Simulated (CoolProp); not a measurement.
A single-stage vapour-compression cycle with the fluid: evaporating at 298.15 K (dew point), condensing at 366.15 K (bubble point), superheat 2 K, subcooling 0 K, compressor efficiency 0.8, no pressure losses. The same conditions are run with several fluids, on thermodynamics alone (safety and materials aside).

Model: reference Helmholtz-energy equation of state of each fluid (carbonyl sulfide: Lemmon 2006; R142b: Lemmon 2006; R1233zd(E): Akasaka 2022; R1234ze(Z): Akasaka 2019; CF3OCH3 (HFE-143m): Akasaka 2012; R113: Marx 1992), in CoolProp.

Problem. Rank carbonyl sulfide, R142b, R1233zd(E), R1234ze(Z), CF3OCH3 (HFE-143m), R113 by cooling COP, highest first.

Solution. R113 (2.48), R1233zd(E) (2.38), R1234ze(Z) (2.34), R142b (2.23), carbonyl sulfide (2.00), CF3OCH3 (HFE-143m) (1.58)

| fluid | pressure ratio | discharge temperature (K) | refrigerating effect (kJ/kg) | volumetric capacity (kJ/m³) |
|---|---|---|---|---|
| carbonyl sulfide | 4.01 | 421.5 | 134 | 4920 |
| R142b | 5.35 | 375.7 | 106 | 1590 |
| R1233zd(E) | 6.86 | 368.1 | 106 | 759 |
| R1234ze(Z) | 6.53 | 373.6 | 113 | 988 |
| CF3OCH3 (HFE-143m) | 5.03 | 375.5 | 63.9 | 1730 |
| R113 | 8.23 | 366.2 | 87.7 | 302 |

The compression ends wet for: R113.
